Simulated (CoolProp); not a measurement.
The fluid at 190.6 K and 3.01 MPa flows at 0.23 m/s in a round tube of 100 mm bore and 15 µm roughness, fully developed (64/Re and Nu = 3.66 if laminar; Colebrook and Gnielinski if turbulent). The same conditions are run with several fluids, on thermodynamics alone (safety and materials aside).

The numbers come from the reference Helmholtz-energy equation of state of each fluid (R1234ze(E): Thol 2016; R123: Younglove 1994; n-butane: Bücker 2006; R1234yf: Lemmon 2022) in CoolProp.

Rank R1234ze(E), R123, n-butane, R1234yf by Reynolds number, highest first.

R1234yf (45300), R1234ze(E) (32400), n-butane (26700), R123 (17100)

```csv
fluid,Darcy friction factor,pressure drop (Pa/m),heat-transfer coefficient (W/(m² K)),mass flow (kg/h)
R1234ze(E),0.0235,9.08,317,9500
R123,0.0272,12.4,207,11200
n-butane,0.0245,4.44,310,4450
R1234yf,0.0219,8.14,328,9150
```

Transport values come from each fluid's own correlations; those of R1234ze(E), R1234yf are estimates that may be off by 10 % or more.
